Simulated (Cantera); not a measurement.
Standard-state values (1 bar) from the NASA 1993 polynomials, evaluated with Cantera. Values are per mole of reaction as written; species without (g) are pure solids or liquids, kept so even where they would boil at 1 bar.

4 HgO + NH₃(g) → 4 Hg(g) + NO(g) + 3 OH(g)

| T (K) | ΔH° (kJ) | ΔS° (J/K) | ΔG° (kJ) | log10 K |
|---|---|---|---|---|
| 300 | 863.9 | 987.9 | 567.5 | -98.81 |
| 523 | 856.9 | 971.6 | 348.8 | -34.84 |
| 573 | 854.3 | 966.8 | 300.3 | -27.38 |
| 623 | 851.4 | 961.9 | 252.1 | -21.14 |
| 673 | 848.2 | 957.0 | 204.1 | -15.84 |
| 723 | 844.8 | 952.0 | 156.4 | -11.30 |
| 773 | 841.1 | 947.2 | 108.9 | -7.36 |
| 823 | (withheld) | (withheld) | (withheld) | (withheld) |
| 873 | (withheld) | (withheld) | (withheld) | (withheld) |
| 923 | (withheld) | (withheld) | (withheld) | (withheld) |

Task: Some entries are withheld; supply them.

Result: 
- 823, ΔH° (kJ): 837.4
- 823, ΔS° (J/K): 942.5
- 823, ΔG° (kJ): 61.7
- 823, log10 K: -3.92
- 873, ΔH° (kJ): 833.5
- 873, ΔS° (J/K): 937.9
- 873, ΔG° (kJ): 14.7
- 873, log10 K: -0.88
- 923, ΔH° (kJ): 829.4
- 923, ΔS° (J/K): 933.4
- 923, ΔG° (kJ): -32.1
- 923, log10 K: 1.82
